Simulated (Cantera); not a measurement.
Thermodynamics of titanium nitride, carbide and oxide coatings, feed Ti(NMe2)4 + NH3 + H2

Charge: 1 mol Ti(NMe2)4, 2.2 mol NH3, 2 mol H2.

Equilibrium computed with Cantera from the NASA thermochemical tables; the gas is ideal and each condensed phase is pure. Candidate condensed phases: C, C6H6, C7H8, C8H18, Ti, TiC, TiN; 93 gas species. The feed counts by its element totals alone. Mutual solubility and eutectic melting of coexisting phases are not modelled. TiN, TiC: taken at fixed stoichiometry. Condensed phases not in the tables: solid solutions among these carbides, nitrides and lower oxides. Kinetics and transport are ignored.

Stable condensed phases:

```
T in °C \ P in Pa
             10     28     77    220    600   1700   4600  13000  36000 100000
   1800       A      A      A      A      A      A      A      A      A      A
   1750       A      A      A      A      A      A      A      A      A      A
   1700       A      A      A      A      A      A      A      A      A      A
   1650       A      A      A      A      A      A      A      A      A      A
   1600       A      A      A      A      A      A      A      A      A      A
   1550       A      A      A      A      A      A      A      A      A      A
   1500       A      A      A      A      A      A      A      A      A      A
   1450       A      A      A      A      A      A      A      A      A      A
   1400       A      A      A      A      A      A      A      A      A      B
   1350       A      A      A      A      A      A      A      A      C      B
   1300       A      A      A      A      A      A      A      A      B      B
   1250       A      A      A      A      A      A      A      B      B      B
   1200       A      A      A      A      A      A      B      B      B      B
```

A: C + TiC; B: C + TiN; C: C + TiC + TiN.
